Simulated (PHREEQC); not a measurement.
# Leach liquor (model solution)

A solution holds 1.9 mmol/kgw HCl, 1.5 mmol/kgw FeSO4 and 2.2 mmol/kgw Fe2(SO4)3, at 20 °C. Closed to the air; pH follows from the charge balance.

All values are PHREEQC results (ion-association model, phreeqc.dat), not measurements.

**Question.** Give the saturation index SI = log(IAP/K) of Hematite (Fe2O3), Fe(OH)3(a) (Fe(OH)3), Goethite (FeOOH), Melanterite (FeSO4:7H2O), before anything precipitates. Which could form?

**Answer.** Hematite +12.15; Fe(OH)3(a) -0.63; Goethite +5.08; Melanterite -3.49. Supersaturated: Hematite, Goethite. (pH 2.72.)
